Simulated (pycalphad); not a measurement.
All values are pycalphad results on the COST 507 light-alloy database (1999) (1 atm), not direct measurements. The data set is of 1999 and partly superseded. Diffusion is slow at the low end, where real alloys seldom reach equilibrium.

Question: Which phases does C-47 at.% Si hold at 920 K, with what compositions and amounts?

Answer: graphite with none at.% Si and CSI with 50.0 at.% Si. The lever rule gives (47 − 0.0)/(50.0 − 0.0) = 0.94 of CSI and 0.06 of graphite.

Question: Which phases does C-27 at.% Si hold at 593 K, with what compositions and amounts?

Answer: graphite with none at.% Si and CSI with 50.0 at.% Si. The lever rule gives (27 − 0.0)/(50.0 − 0.0) = 0.54 of CSI and 0.46 of graphite.

Question: Which phases does C-53 at.% Si hold at 1713 K, with what compositions and amounts?

Answer: CSI with 50.0 at.% Si and liquid with >99.99 at.% Si. The lever rule gives (53 − 50.0)/(100.0 − 50.0) = 0.06 of liquid and 0.94 of CSI.

Question: Which phases does C-39 at.% Si hold at 1573 K, with what compositions and amounts?

Answer: graphite with none at.% Si and CSI with 50.0 at.% Si. The lever rule gives (39 − 0.0)/(50.0 − 0.0) = 0.78 of CSI and 0.22 of graphite.

Database names, with the compositions (at.%) that they take in these runs: CSI: C 50 Si 50. An entry "none" or "no" means that the model of the phase leaves that element out.
